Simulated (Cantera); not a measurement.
## Ignition delay

Mixture: C2H4 : O2 : N2 = 1 : 1.43 : 5.37 (molar parts), equivalence ratio 2.1, at 550000 Pa, adiabatic and at constant pressure. Ignition delay is the time to a rise of 400 K.

Computed with Cantera and GRI-Mech 3.0 (53 species, 325 reactions). GRI-Mech 3.0 was tuned for natural gas; its chemistry of ethylene as a main component is partial and can be far from experiment. Where the delays flatten at high temperature, the 400 K rule measures the pace of heat release, not the induction time.

```tsv
T0 (K)	delay (ms)
1123	6.75
1223	0.465
1323	0.0520
1423	0.0126
1523	0.00595
1623	0.00367
1723	0.00257
1823	0.00194
1923	0.00153
2023	0.00124
```

| Property | Result |
|---|---|
| apparent activation energy between 1823 and 2023 K | 69 kJ/mol |
